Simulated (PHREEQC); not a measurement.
PHREEQC input (ion-association model, wateq4f.dat):

```
SOLUTION 1
  temp 20
  units mmol/kgw
  pH 7 charge
  Si 0.91
  Cl 3.8
  Li 3.8
  Se(6) 0.27
  Na 0.54
END
```

Output (species under 1e-12 mol/kgw left out):

```
Initial solution 1.

-----------------------------Solution composition------------------------------

	Elements           Molality       Moles

	Cl                3.800e-03   3.800e-03
	Li                3.800e-03   3.800e-03
	Na                5.400e-04   5.400e-04
	Se(6)             2.700e-04   2.700e-04
	Si                9.100e-04   9.100e-04

----------------------------Description of solution----------------------------

                                       pH  =   6.463      Charge balance
                                       pe  =   4.000
                        Activity of water  =   1.000
                 Ionic strength (mol/kgw)  =   4.610e-03
                       Mass of water (kg)  =   1.000e+00
                 Total alkalinity (eq/kg)  =  -6.189e-18
                       Temperature (°C)  =  20.00
                  Electrical balance (eq)  =   1.223e-15
 Percent error, 100*(Cat-|An|)/(Cat+|An|)  =   0.00
                               Iterations  =   4
                                  Total H  = 1.110161e+02
                                  Total O  = 5.551094e+01

----------------------------Distribution of species----------------------------

                                               Log       Log       Log    mole V
   Species          Molality    Activity  Molality  Activity     Gamma  cm³/mol

   H+              3.682e-07   3.447e-07    -6.434    -6.463    -0.029      0.00
   OH-             2.119e-08   1.969e-08    -7.674    -7.706    -0.032     (0)
   H2O             5.551e+01   9.998e-01     1.744    -0.000     0.000     18.05
Cl            3.800e-03
   Cl-             3.800e-03   3.532e-03    -2.420    -2.452    -0.032     (0)
Li            3.800e-03
   Li+             3.800e-03   3.544e-03    -2.420    -2.451    -0.030     (0)
Na            5.400e-04
   Na+             5.400e-04   5.026e-04    -3.268    -3.299    -0.031     (0)
Se(6)         2.700e-04
   SeO4-2          2.700e-04   2.021e-04    -3.569    -3.694    -0.126     (0)
   HSeO4-          2.972e-09   2.764e-09    -8.527    -8.558    -0.031     (0)
Si            9.100e-04
   H4SiO4          9.097e-04   9.106e-04    -3.041    -3.041     0.000     (0)
   H3SiO4-         3.500e-07   3.255e-07    -6.456    -6.488    -0.032     (0)

------------------------------Saturation indices-------------------------------

  Phase               SI** log IAP   log K(293 K,   1 atm)

  Chalcedony        0.57     -3.04   -3.61  SiO2
  Cristobalite      0.62     -3.04   -3.66  SiO2
  H2(g)           -20.93    -24.05   -3.13  H2
  H2O(g)           -1.64     -0.00    1.64  H2O
  Halite           -7.32     -5.75    1.57  NaCl
  O2(g)           -43.06    -45.92   -2.85  O2
  Quartz            1.01     -3.04   -4.06  SiO2
  Silicagel         0.03     -3.04   -3.07  SiO2
  SiO2(a)          -0.29     -3.04   -2.75  SiO2

**For a gas, SI = log10(fugacity). Fugacity = pressure * phi / 1 atm.
  For ideal gases, phi = 1.
```

Precipitation was switched off in this run. Saturation is exceeded, for instance for Quartz (slow to form), Chalcedony (slow to form); the values hold only as long as no solid forms. Rows of some solids may be left out of the saturation table. The pe isn't typed and stays at its default of 4, so the indices of metals, sulfur and redox gases mean little.
